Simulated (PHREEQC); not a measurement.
**Acid mine or pickling water: speciation**

Model water analysis in mg/L, 68 °C, pH 2.88, pe 8.1: Na 67.2; K 0.251; Ca 114; Mg 9.01; Cl 58.4; S(6) as SO4 485; Sr 25.4; Cu(2) 7.74; B 2.3; Ba 1.37.

Valence states are taken as typed.

Equilibrium calculation in PHREEQC: ion-association model, phreeqc.dat.

No solid was allowed to form.

**Question.** Estimate the ionic strength.

**Answer.** ionic strength 0.0156 mol/kgw.

**Question.** In which forms is Mg present?

**Answer.** Mg+2 58 %, MgSO4 42 % of the Mg.

Examples of supersaturated solids here: Barite, Celestite. Others may be too. At this temperature some constants are extrapolated from 25 °C, and those without enthalpy data are left unchanged.
